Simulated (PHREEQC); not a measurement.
## Geothermal or formation water: an equilibrium model

Model water analysis in mmol/kgw, 85 °C, pH 7.72:

```json
[
 {"constituent": "Na", "mmol/kgw": "388"},
 {"constituent": "K", "mmol/kgw": "31.8"},
 {"constituent": "Ca", "mmol/kgw": "5"},
 {"constituent": "Mg", "mmol/kgw": "30.5"},
 {"constituent": "Cl", "mmol/kgw": "403"},
 {"constituent": "S(6)", "mmol/kgw": "30.6"},
 {"constituent": "Alkalinity (meq/kgw)", "mmol/kgw": "6.36"}
]
```

Cl is adjusted to close the charge balance.
Valence states are taken as typed.

The numbers come from PHREEQC with the Pitzer model, pitzer.dat.

Problem. Give the saturation index SI = log(IAP/K) of Sylvite (KCl), Thenardite (Na2SO4), Kieserite (MgSO4:H2O), Magnesite (MgCO3), before anything precipitates. Which could form?

Solution. Sylvite -3.56; Thenardite -3.11; Kieserite -3.19; Magnesite +0.85. Supersaturated: Magnesite. (pH 7.72.)

Constants without temperature data keep their 25 °C values here.

A positive SI says that a solid can form, not how fast.
